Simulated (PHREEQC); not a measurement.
Predominance of Ag at 25 °C: total Ag 0.0002 mol/kgw, Cl 0.00014, in an inert sodium salt; pH is set by adding NaOH or an inert acid, and the ionic strength runs from 0.011 to 0.15 mol/kgw over the map. No CO2 enters from the air. The second axis is pe, inside the stability field of water, with full redox equilibrium. Solids allowed: Cerargyrite, Ag2O, AgMetal. Others were left out.  Each point names the form that holds most of the Ag.

Computed with PHREEQC (ion-association model, wateq4f.dat).

Task: Which form predominates at each of these points? (1) pH 6, pe 12.5 (Eh 0.74 V); (2) pH 3, pe 14 (Eh 0.83 V); (3) pH 9, pe 6.5 (Eh 0.38 V); (4) pH 1, pe 2 (Eh 0.12 V).

Result: (1) Cerargyrite (solid); (2) Cerargyrite (solid); (3) AgMetal (solid); (4) AgMetal (solid).

Phases and species missing from the database can't appear, and slow reactions may keep a real system off this map.  Bromine and chlorine redox is not in the database.
